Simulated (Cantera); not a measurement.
An adiabatic, constant-pressure homogeneous reactor starts with 6.48 % C2H4, 19.6 % O2, 73.9 % N2, equivalence ratio 0.99, at 1475 K and 101000 Pa.

Model: GRI-Mech 3.0 (53 species, 325 reactions), integrated in Cantera. GRI-Mech 3.0 was tuned for natural gas; its chemistry of ethylene as a main component is partial and can be far from experiment.

One state of this run: T (K) = 2801; x C2H4 = <1e-12; x O2 = 0.0255; x NO2 = 2.85e-6; x HCN = 1.64e-9; x CH2O = 3.20e-10; x CO2 = 0.0628; x CH2CO = <1e-12. x: mole fraction; the columns are a selection and need not sum to one.

Question: Which value of t (s) does it belong to?
(A) 0.000834
(B) 7.07e-5
(C) 0.264
(D) 1.37e-5

Answer: C, 0.264
